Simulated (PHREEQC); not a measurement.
2.1 mol of Quartz (SiO2) reacts with 1 kg of water at 80 °C by the database's rate law, with 0.44 m² per mol, salt factor 1. O2 is buffered at 0.21 atm. The system is closed to CO2. Precipitation was switched off in this run.

All values are PHREEQC results (ion-association model, phreeqc.dat), not measurements.

```csv
time (s),pH,dissolved Si (mol/kgw),SI of Quartz
90000,6.29,4.82e-7,-3.02
226000,6.29,1.21e-6,-2.62
358000,6.29,1.91e-6,-2.42
568000,6.29,3.03e-6,-2.22
1430000,6.29,7.60e-6,-1.82
3580000,6.29,1.88e-5,-1.43
5680000,6.28,2.95e-5,-1.23
9000000,6.27,4.60e-5,-1.04
2.26e7,6.25,0.000108,-0.67
5.68e7,6.20,0.000229,-0.34
9.00e7,6.18,0.000311,-0.21
```

Away from 25 °C the constants follow the database's enthalpies or fits; those with neither stay at their 25 °C values.
